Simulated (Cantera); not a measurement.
# Reactions in the system C-K-O-S

Cantera with NASA thermochemical tables; ideal gases at 1 bar, condensed phases pure. Values are per mole of reaction as written; species without (g) are pure solids or liquids, kept so even where they would boil at 1 bar.

6 COS(g) + 4 K(g) ⇌ 4 C + 2 K2CO3 + 3 S2(g)

| T (K) | ΔH° (kJ) | ΔS° (J/K) | ΔG° (kJ) | log10 K | condensed phases |
|---|---|---|---|---|---|
| 300 | -1440.7 | -1011.7 | -1137.2 | 198.00 | C(graphite), K2CO3(s) |
| 375 | -1438.0 | -1003.9 | -1061.6 | 147.87 | C(graphite), K2CO3(s) |
| 575 | -1425.7 | -978.0 | -863.3 | 78.43 | C(graphite), K2CO3(s) |
| 775 | -1406.2 | -949.2 | -670.6 | 45.20 | C(graphite), K2CO3(s) |
| 975 | -1380.2 | -919.5 | -483.7 | 25.91 | C(graphite), K2CO3(s) |
| 1175 | -1292.2 | -841.9 | -302.9 | 13.47 | C(graphite), K2CO3(l) |
| 1375 | -1254.5 | -812.3 | -137.6 | 5.23 | C(graphite), K2CO3(l) |
| 1575 | -1217.2 | -787.0 | 22.3 | -0.74 | C(graphite), K2CO3(l) |
| 1775 | -1180.1 | -764.8 | 177.4 | -5.22 | C(graphite), K2CO3(l) |
| 1975 | -1143.1 | -745.1 | 328.4 | -8.69 | C(graphite), K2CO3(l) |
| 2175 | -1106.3 | -727.3 | 475.6 | -11.42 | C(graphite), K2CO3(l) |
| 2375 | -1069.6 | -711.2 | 619.4 | -13.62 | C(graphite), K2CO3(l) |

2 K(g) + 2 CO(g) + SO2(g) ⇌ COS(g) + K2CO3

```
T (K)  ΔH° (kJ)  ΔS° (J/K)  ΔG° (kJ)  log10 K  condensed phases
-----  --------  ---------  --------  -------  ----------------
300      -948.7     -577.0    -775.6   135.04          K2CO3(s)
375      -947.0     -572.1    -732.5   102.03          K2CO3(s)
575      -939.4     -556.1    -619.6    56.29          K2CO3(s)
775      -928.0     -539.3    -510.1    34.38          K2CO3(s)
975      -913.4     -522.6    -403.9    21.64          K2CO3(s)
1175     -867.8     -482.3    -301.1    13.38          K2CO3(l)
1375     -847.4     -466.3    -206.2     7.83          K2CO3(l)
1575     -827.3     -452.7    -114.4     3.79          K2CO3(l)
1775     -807.4     -440.8     -25.0     0.74          K2CO3(l)
1975     -787.6     -430.2      62.0    -1.64          K2CO3(l)
2175     -768.0     -420.7     147.1    -3.53          K2CO3(l)
2375     -748.6     -412.2     230.4    -5.07          K2CO3(l)
```
